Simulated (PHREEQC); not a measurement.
Part of a PHREEQC output (ion-association model, wateq4f.dat) (species under 1e-09 mol/kgw left out):

```
Initial solution 1.

-----------------------------Solution composition------------------------------

	Elements           Molality       Moles

	C(4)              1.400e-01   1.400e-01
	Cl                1.190e-02   1.190e-02
	K                 9.200e-03   9.200e-03
	N(-3)             2.700e-03   2.700e-03
	Na                2.800e-01   2.800e-01

----------------------------Description of solution----------------------------

                                       pH  =  11.097      Charge balance
                                       pe  =   4.000
                        Activity of water  =   0.994
                 Ionic strength (mol/kgw)  =   2.838e-01
                       Mass of water (kg)  =   1.000e+00
                 Total alkalinity (eq/kg)  =   2.800e-01
                       Total CO2 (mol/kg)  =   1.400e-01
                       Temperature (°C)  =  25.00
                  Electrical balance (eq)  =   1.643e-12
 Percent error, 100*(Cat-|An|)/(Cat+|An|)  =   0.00
                               Iterations  =   9
                                  Total H  = 1.110269e+02
                                  Total O  = 5.592805e+01

----------------------------Distribution of species----------------------------

                                               Log       Log       Log    mole V
   Species          Molality    Activity  Molality  Activity     Gamma  cm³/mol

   OH-             1.832e-03   1.243e-03    -2.737    -2.905    -0.169     (0)
   H2O             5.551e+01   9.936e-01     1.744    -0.003     0.000     18.07
C(4)          1.400e-01
   NaCO3-          7.036e-02   5.101e-02    -1.153    -1.292    -0.140     (0)
   CO3-2           6.516e-02   1.800e-02    -1.186    -1.745    -0.559     (0)
   HCO3-           4.236e-03   3.071e-03    -2.373    -2.513    -0.140     (0)
   NaHCO3          2.462e-04   2.628e-04    -3.609    -3.580     0.028     (0)
   CO2             5.208e-08   5.559e-08    -7.283    -7.255     0.028     (0)
Cl            1.190e-02
   Cl-             1.190e-02   8.153e-03    -1.924    -2.089    -0.164     (0)
K             9.200e-03
   K+              9.200e-03   6.303e-03    -2.036    -2.200    -0.164     (0)
N(-3)         2.700e-03
   NH3             2.649e-03   2.649e-03    -2.577    -2.577     0.000     (0)
   NH4+            5.063e-05   3.720e-05    -4.296    -4.429    -0.134     (0)
Na            2.800e-01
   Na+             2.094e-01   1.522e-01    -0.679    -0.818    -0.139     (0)
   NaCO3-          7.036e-02   5.101e-02    -1.153    -1.292    -0.140     (0)
   NaHCO3          2.462e-04   2.628e-04    -3.609    -3.580     0.028     (0)

------------------------------Saturation indices-------------------------------

  Phase               SI** log IAP   log K(298 K,   1 atm)

  CO2(g)           -5.79     -7.25   -1.47  CO2
  H2(g)           -30.19    -33.34   -3.15  H2
  H2O(g)           -1.51     -0.00    1.51  H2O
  Halite           -4.49     -2.91    1.58  NaCl
  Nahcolite        -2.78     -3.33   -0.55  NaHCO3
  Natron           -2.10     -3.41   -1.31  Na2CO3:10H2O
  NH3(g)           -4.35     -2.58    1.77  NH3
  O2(g)           -22.81    -25.70   -2.89  O2
  Thermonatrite    -3.51     -3.38    0.12  Na2CO3:H2O
  Trona            -5.92     -6.72   -0.80  NaHCO3:Na2CO3:2H2O

**For a gas, SI = log10(fugacity). Fugacity = pressure * phi / 1 atm.
  For ideal gases, phi = 1.
```

Problem. What share of the N does its main species hold, and what mean charge does dissolved N carry?

Solution. NH3 holds 98 % of the N; over all its species the charge per N is 0.02.

No solid was allowed to form. Rows of some solids may be left out of the saturation table. The pe isn't typed and stays at its default of 4, so the indices of metals, sulfur and redox gases mean little.
